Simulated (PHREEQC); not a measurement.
PHREEQC input (ion-association model, wateq4f.dat):

```
SOLUTION 1
  temp 25
  units mmol/kgw
  pH 7 charge
  B 9.6
  F 38.4
  Cu(2) 4.8
  S(6) 5.2
END
```

Output (species under 1e-08 mol/kgw left out):

```
Initial solution 1.

-----------------------------Solution composition------------------------------

	Elements           Molality       Moles

	B                 9.600e-03   9.600e-03
	Cu(2)             4.800e-03   4.800e-03
	F                 3.840e-02   3.840e-02
	S(6)              5.200e-03   5.200e-03

----------------------------Description of solution----------------------------

                                       pH  =   2.137      Charge balance
                                       pe  =   4.000
                        Activity of water  =   0.999
                 Ionic strength (mol/kgw)  =   2.325e-02
                       Mass of water (kg)  =   1.000e+00
                 Total alkalinity (eq/kg)  =  -3.920e-02
                       Temperature (°C)  =  25.00
                  Electrical balance (eq)  =   5.344e-11
 Percent error, 100*(Cat-|An|)/(Cat+|An|)  =   0.00
                               Iterations  =   8
                                  Total H  = 1.110326e+02
                                  Total O  = 5.553189e+01

----------------------------Distribution of species----------------------------

                                               Log       Log       Log    mole V
   Species          Molality    Activity  Molality  Activity     Gamma  cm³/mol

   H+              8.256e-03   7.297e-03    -2.083    -2.137    -0.054      0.00
   H2O             5.551e+01   9.994e-01     1.744    -0.000     0.000     18.07
B             9.600e-03
   BF4-            7.592e-03   6.475e-03    -2.120    -2.189    -0.069     (0)
   H3BO3           1.372e-03   1.379e-03    -2.863    -2.860     0.002     (0)
   BF3OH-          5.089e-04   4.340e-04    -3.293    -3.363    -0.069     (0)
   BF2(OH)2-       1.267e-04   1.081e-04    -3.897    -3.966    -0.069     (0)
   BF(OH)3-        3.229e-07   2.754e-07    -6.491    -6.560    -0.069     (0)
Cu(2)         4.800e-03
   Cu+2            3.984e-03   2.297e-03    -2.400    -2.639    -0.239     (0)
   CuSO4           7.915e-04   7.958e-04    -3.102    -3.099     0.002     (0)
   CuF+            2.429e-05   2.097e-05    -4.615    -4.678    -0.064     (0)
F             3.840e-02
   BF4-            7.592e-03   6.475e-03    -2.120    -2.189    -0.069     (0)
   HF              5.460e-03   5.490e-03    -2.263    -2.260     0.002     (0)
   F-              5.842e-04   5.016e-04    -3.233    -3.300    -0.066     (0)
   BF3OH-          5.089e-04   4.340e-04    -3.293    -3.363    -0.069     (0)
   BF2(OH)2-       1.267e-04   1.081e-04    -3.897    -3.966    -0.069     (0)
   H2F2            7.812e-05   7.854e-05    -4.107    -4.105     0.002     (0)
   CuF+            2.429e-05   2.097e-05    -4.615    -4.678    -0.064     (0)
   HF2-            1.230e-05   1.057e-05    -4.910    -4.976    -0.066     (0)
   BF(OH)3-        3.229e-07   2.754e-07    -6.491    -6.560    -0.069     (0)
S(6)          5.200e-03
   SO4-2           3.015e-03   1.697e-03    -2.521    -2.770    -0.250     (0)
   HSO4-           1.393e-03   1.204e-03    -2.856    -2.919    -0.063     (0)
   CuSO4           7.915e-04   7.958e-04    -3.102    -3.099     0.002     (0)

------------------------------Saturation indices-------------------------------

  Phase               SI** log IAP   log K(298 K,   1 atm)

  Antlerite       -10.43     -2.14    8.29  Cu3(OH)4SO4
  Brochantite     -15.85     -0.51   15.34  Cu4(OH)6SO4
  Chalcanthite     -2.77     -5.41   -2.64  CuSO4:5H2O
  Cu(OH)2          -7.01      1.63    8.64  Cu(OH)2
  CuF2             -8.62     -9.24   -0.62  CuF2
  CuF2:2H2O        -4.69     -9.24   -4.55  CuF2:2H2O
  CuOCuSO4        -15.30     -3.77   11.53  CuO:CuSO4
  CuSO4            -8.42     -5.41    3.01  CuSO4
  H2(g)           -12.27    -15.42   -3.15  H2
  H2O(g)           -1.51     -0.00    1.51  H2O
  Langite         -17.30     -0.51   16.79  Cu4(OH)6SO4:H2O
  O2(g)           -58.64    -61.53   -2.89  O2
  Tenorite         -5.99      1.63    7.62  CuO

**For a gas, SI = log10(fugacity). Fugacity = pressure * phi / 1 atm.
  For ideal gases, phi = 1.
```

This is a speciation only: nothing precipitates in the calculation. Real BF4- forms and hydrolyses slowly; the run takes it at equilibrium. Rows of some solids may be left out of the saturation table. The pe isn't typed and stays at its default of 4, so the indices of metals, sulfur and redox gases mean little.
